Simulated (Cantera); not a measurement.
Charge: 1 mol SiC, 0.079 mol CO2, 5.9 mol N2, equilibrated at 10.0 mbar.

Method: chemical equilibrium by Gibbs-energy minimisation in Cantera with the NASA 1993 tables (ideal gas, pure condensed phases). Candidate condensed phases: C, Si, SiC, SiO2, Si2N2O, Si3N4; 34 gas species. N2 is the only nitrogen source here; it is nearly inert below about 1500 K, so the nitride shown seldom forms there in practice. Mutual solubility and eutectic melting of coexisting phases are not modelled. Equilibrium is a limit: real reactors are often held back by kinetics, nucleation or transport.

Task: Which condensed phases are stable at each of these points (T (K)): 900, 1000, 1100, 1200, 1300, 1400, 1500, 1600, 1700, 1800?

Result: 
| T (K) | condensed phases | Si condensed (%) |
|---|---|---|
| 900 | C(graphite) + Si2N2O(s) + Si3N4(s) | 100.0 |
| 1000 | C(graphite) + Si2N2O(s) + Si3N4(s) | 100.0 |
| 1100 | C(graphite) + Si2N2O(s) + Si3N4(s) | 100.0 |
| 1200 | C(graphite) + Si2N2O(s) + Si3N4(s) | 100.0 |
| 1300 | C(graphite) + Si2N2O(s) + Si3N4(s) | 100.0 |
| 1400 | C(graphite) + SiC(s) + Si2N2O(s) | 100.0 |
| 1500 | SiC(s) + Si2N2O(s) | 100.0 |
| 1600 | SiC(s) + Si2N2O(s) | 99.6 |
| 1700 | SiC(s) | 96.0 |
| 1800 | SiC(s) | 96.0 |

From 900 K to 1300 K the condensed part is C(graphite) + Si2N2O(s) + Si3N4(s). At 1400 K the condensed part is C(graphite) + SiC(s) + Si2N2O(s). From 1500 K to 1600 K the condensed part is SiC(s) + Si2N2O(s). From 1700 K to 1800 K the condensed part is SiC(s).
